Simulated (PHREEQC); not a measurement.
Part of a PHREEQC output (ion-association model, phreeqc.dat) (species under 1e-09 mol/kgw left out):

```
Initial solution 1.

-----------------------------Solution composition------------------------------

	Elements           Molality       Moles

	Cl                4.700e-03   4.700e-03
	Cu(2)             2.000e-02   2.000e-02
	N(5)              4.000e-02   4.000e-02
	Na                4.700e-03   4.700e-03

----------------------------Description of solution----------------------------

                                       pH  =   4.456      Charge balance
                                       pe  =   4.000
    Specific Conductance (µS/cm,  36°C)  = 5735
                        Density (g/cm³)  =   0.99690
                               Volume (L)  =   1.00715
                        Activity of water  =   0.999
                 Ionic strength (mol/kgw)  =   6.432e-02
                       Mass of water (kg)  =   1.000e+00
                 Total alkalinity (eq/kg)  =   8.211e-18
                       Temperature (°C)  =  36.00
                  Electrical balance (eq)  =   2.009e-15
 Percent error, 100*(Cat-|An|)/(Cat+|An|)  =   0.00
                               Iterations  =   9
                                  Total H  = 1.110125e+02
                                  Total O  = 5.562626e+01

----------------------------Distribution of species----------------------------

                                               Log       Log       Log    mole V
   Species          Molality    Activity  Molality  Activity     Gamma  cm³/mol

   H+              4.160e-05   3.499e-05    -4.381    -4.456    -0.075      0.00
   H2O             5.551e+01   9.988e-01     1.744    -0.001     0.000     18.13
Cl            4.700e-03
   Cl-             4.520e-03   3.590e-03    -2.345    -2.445    -0.100     18.49
   CuCl+           1.797e-04   1.431e-04    -3.746    -3.844    -0.099     -1.56
   CuCl2           3.048e-07   3.094e-07    -6.516    -6.509     0.006     42.01
Cu(2)         2.000e-02
   Cu+2            1.978e-02   8.811e-03    -1.704    -2.055    -0.351    -26.17
   CuCl+           1.797e-04   1.431e-04    -3.746    -3.844    -0.099     -1.56
   Cu2(OH)2+2      1.907e-05   7.937e-06    -4.720    -5.100    -0.381     (0)
   CuOH+           3.158e-06   2.515e-06    -5.501    -5.599    -0.099     (0)
   CuCl2           3.048e-07   3.094e-07    -6.516    -6.509     0.006     42.01
   Cu(OH)2         1.478e-07   1.500e-07    -6.830    -6.824     0.006     (0)
N(5)          4.000e-02
   NO3-            4.000e-02   3.138e-02    -1.398    -1.503    -0.105     30.60
Na            4.700e-03
   Na+             4.700e-03   3.794e-03    -2.328    -2.421    -0.093     -0.69

------------------------------Saturation indices-------------------------------

  Phase               SI** log IAP   log K(309 K,   1 atm)

  H2(g)           -16.99    -20.11   -3.12  H2
  H2O(g)           -1.23     -0.00    1.23  H2O
  Halite           -6.44     -4.87    1.58  NaCl
  O2(g)           -45.78    -48.74   -2.96  O2

**For a gas, SI = log10(fugacity). Fugacity = pressure * phi / 1 atm.
  For ideal gases, phi = 1.
```

**Question.** What share of the Cl does its main species hold, and what mean charge does dissolved Cl carry?

**Answer.** Cl- holds 96 % of the Cl; over all its species the charge per Cl is -0.92.

This is a speciation only: nothing precipitates in the calculation. Complexes and solids missing from the database can't appear. At this temperature some constants are extrapolated from 25 °C, and those without enthalpy data are left unchanged. Rows of some solids may be left out of the saturation table. The pe isn't typed and stays at its default of 4, so the indices of metals, sulfur and redox gases mean little. Solids whose constants lack an enthalpy keep their 25 °C log K in the table.
